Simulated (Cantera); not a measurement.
Feed: 1 mol SiC, 0.024 mol CO2, 58 mol N2, held at 0.000975 Torr.

Cantera equilibrium calculation (NASA polynomials, part measured and part estimated; ideal gas, pure solids and liquids). Candidate condensed phases: C, Si, SiC, SiO2, Si2N2O, Si3N4; 34 gas species. N2 is the only nitrogen source here; it is nearly inert below about 1500 K, so the nitride shown seldom forms there in practice. Mutual solubility and eutectic melting of coexisting phases are not modelled. Rates play no part.

Question: Which condensed phases are stable at each of these points (T (K)): 973, 1048, 1123, 1198, 1273, 1348, 1423, 1498, 1573, 1648, 1723, 1798, 1873, 1948?

Answer: 
```tsv
T (K)	condensed phases	Si condensed (%)
973	C(graphite) + Si2N2O(s) + Si3N4(s)	100.0
1048	C(graphite) + SiC(s) + Si2N2O(s)	100.0
1123	SiC(s) + Si2N2O(s)	100.0
1198	SiC(s) + Si2N2O(s)	99.7
1273	SiC(s)	98.8
1348	SiC(s)	98.8
1423	SiC(s)	98.6
1498	SiC(s)	97.9
1573	SiC(s)	97.6
1648	C(graphite) + SiC(s)	85.5
1723	C(graphite) + SiC(s)	24.1
1798	C(graphite)	0.0
1873	C(graphite)	0.0
1948	C(graphite)	0.0
```

At 973 K the condensed part is C(graphite) + Si2N2O(s) + Si3N4(s). At 1048 K the condensed part is C(graphite) + SiC(s) + Si2N2O(s). From 1123 K to 1198 K the condensed part is SiC(s) + Si2N2O(s). From 1273 K to 1573 K the condensed part is SiC(s). From 1648 K to 1723 K the condensed part is C(graphite) + SiC(s). From 1798 K to 1948 K the condensed part is C(graphite).
